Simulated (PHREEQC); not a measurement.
## Leach liquor

A solution holds 0.067 mol HCl, 0.0002 mol Li2SO4 and 0.085 mol Fe2(SO4)3 per kg of water, at 55 °C and 300 atm. Closed to the air; pH follows from the charge balance.

Equilibrium calculation in PHREEQC: ion-association model, phreeqc.dat.

Problem. Give the saturation index SI = log(IAP/K) of Goethite (FeOOH), Hematite (Fe2O3), before anything precipitates. Which could form?

Solution. Goethite +3.85; Hematite +9.80. Supersaturated: Goethite, Hematite. (pH 1.75.)

Under pressure, the constants of complexes without a molar volume in the database are unreliable. At this temperature some constants are extrapolated from 25 °C, and those without enthalpy data are left unchanged.
